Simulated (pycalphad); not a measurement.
CALPHAD calculation (pycalphad, COST 507 light-alloy database (1999)), 1 atm. These are 1990s assessments: newer ones move some temperatures and phases. The system is extrapolated from its subsystems; higher-order compounds may be missing. Amounts are mole fractions of atoms. Diffusion is slow at the low end, where real alloys seldom reach equilibrium.

Question: Give the equilibrium state of Ti-12.19Si-6.79V (at.%) at 850 K.

Answer: SITI3, fraction 0.469, with 25.0 Si, no V at.%; hcp, fraction 0.317, with 0.38 Si, 1.4 V at.%; bcc, fraction 0.214, with 1.6 Si, 29.6 V at.%.

Question: Give the equilibrium state of Ti-12.19Si-6.79V (at.%) at 1550 K.

Answer: bcc, fraction 0.791, with 5.9 Si, 8.6 V at.%; SI3TI5, fraction 0.209, with 36.2 Si, no V at.%.

Database names, with the compositions (at.%) that they take in these runs: SI3TI5: Ti 64 Si 36; SITI3: Ti 75 Si 25. An entry "none" or "no" means that the model of the phase leaves that element out.
